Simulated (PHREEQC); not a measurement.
PHREEQC input (ion-association model, phreeqc.dat):

```
SOLUTION_MASTER_SPECIES
  Tma  Tma+  0  Tma  74.145  # tetramethylammonium, taken as a free cation
SOLUTION_SPECIES
  Tma+ = Tma+
    -log_k 0
    -gamma 4.0 0
SOLUTION 1
  temp 28
  units mol/kgw
  pH 7 charge
  F 0.307
  Tma 0.027
END
```

Output (species under 1e-12 mol/kgw left out):

```
Initial solution 1.

-----------------------------Solution composition------------------------------

	Elements           Molality       Moles

	F                 3.070e-01   3.070e-01
	Tma               2.700e-02   2.700e-02

----------------------------Description of solution----------------------------

                                       pH  =   2.005      Charge balance
                                       pe  =   4.000
    Specific Conductance (µS/cm,  28°C)  = 4778
                        Density (g/cm³)  =   1.00077
                               Volume (L)  =   1.00734
                        Activity of water  =   0.994
                 Ionic strength (mol/kgw)  =   3.844e-02
                       Mass of water (kg)  =   1.000e+00
                 Total alkalinity (eq/kg)  =  -2.800e-01
                       Temperature (°C)  =  28.00
                  Electrical balance (eq)  =   8.347e-15
 Percent error, 100*(Cat-|An|)/(Cat+|An|)  =   0.00
                               Iterations  =   9
                                  Total H  = 1.112924e+02
                                  Total O  = 5.550622e+01

----------------------------Distribution of species----------------------------

                                               Log       Log       Log    mole V
   Species          Molality    Activity  Molality  Activity     Gamma  cm³/mol

   H+              1.144e-02   9.885e-03    -1.941    -2.005    -0.064      0.00
   OH-             1.541e-12   1.276e-12   -11.812   -11.894    -0.082     -3.80
   H2O             5.551e+01   9.945e-01     1.744    -0.002     0.000     18.08
F             3.070e-01
   HF              2.495e-01   2.518e-01    -0.603    -0.599     0.004     12.63
   F-              1.943e-02   1.608e-02    -1.712    -1.794    -0.082     -1.13
   HF2-            1.902e-02   1.589e-02    -1.721    -1.799    -0.078     22.34
Tma           2.700e-02
   Tma+            2.700e-02   2.246e-02    -1.569    -1.649    -0.080     (0)

------------------------------Saturation indices-------------------------------

  Phase               SI** log IAP   log K(301 K,   1 atm)

  H2(g)           -12.07    -15.17   -3.11  H2
  H2O(g)           -1.43     -0.00    1.43  H2O
  O2(g)           -58.17    -61.08   -2.91  O2

**For a gas, SI = log10(fugacity). Fugacity = pressure * phi / 1 atm.
  For ideal gases, phi = 1.
```

This is a speciation only: nothing precipitates in the calculation. (CH3)4N+ isn't in the database: it is added as a free cation with an ion size of 4 Å. Rows of some solids may be left out of the saturation table. The pe isn't typed and stays at its default of 4, so the indices of metals, sulfur and redox gases mean little. The printed conductance leaves out ions that have no diffusion coefficient in the database.
